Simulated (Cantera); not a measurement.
A perfectly stirred reactor is fed with 3.51 % C₂H₄, 20.3 % O₂, 76.2 % N₂, equivalence ratio 0.52, at 5.03 atm; it is adiabatic with a 350 K inlet, and is followed from long to short residence time, starting on the burning branch (τ in s: 0.035, 0.017, 0.0077, 0.0036, 0.0017, 0.00078, 0.00037, 0.00017, 7.9e-05, 3.7e-05, 1.7e-05, 8.1e-06).

Computed with Cantera and GRI-Mech 3.0 (53 species, 325 reactions). GRI-Mech 3.0 was tuned for natural gas; its chemistry of ethylene as a main component is partial and can be far from experiment.

One state of this run: T (K) = 1655; x C₂H₄ = 6.50e-5; x O₂ = 0.0985; x CO₂ = 0.0670; x NO₂ = 7.17e-8; x NO = 5.39e-6. x: mole fraction; the columns are a selection and need not sum to one.

Problem. Which value of τ (s) does it belong to?
A) 0.00078
B) 8.1e-6
C) 0.0017
D) 1.7e-5

Solution. C, 0.0017
